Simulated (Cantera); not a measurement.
Cantera with NASA thermochemical tables; ideal gases at 1 bar, condensed phases pure. Values are per mole of reaction as written; species without (g) are pure solids or liquids, kept so even where they would boil at 1 bar.

Task: Between 300 and 1475 K, where is each reaction favourable under standard conditions?
- HF(g) + SrO ⇌ OH(g) + F(g) + Sr

Result: 
- HF(g) + SrO ⇌ OH(g) + F(g) + Sr: ΔG° is 933 kJ at 300 K and 730 kJ at 1475 K; it stays positive (K < 1). ΔH° is 992 kJ and ΔS° 177 J/K at 1475 K.
